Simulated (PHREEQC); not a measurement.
## Acid mine or pickling water (model solution)

A made-up water analysis in mg/kgw, 25 °C, pH 2.5, pe 9.2: Na 151; K 27.1; Ca 66.2; Mg 1.05; Cl 96.8; S(6) as SO4 661; Sr 0.507; Mn(2) 13.6.

Valence states are taken as typed.

Model: ion-association model, phreeqc.dat, run in PHREEQC.

Question: Give the saturation index SI = log(IAP/K) of Gypsum (CaSO4:2H2O), Celestite (SrSO4), before anything precipitates. Which could form?

Answer: Gypsum -1.08; Celestite -1.46. All of them are undersaturated. (pH 2.50.)
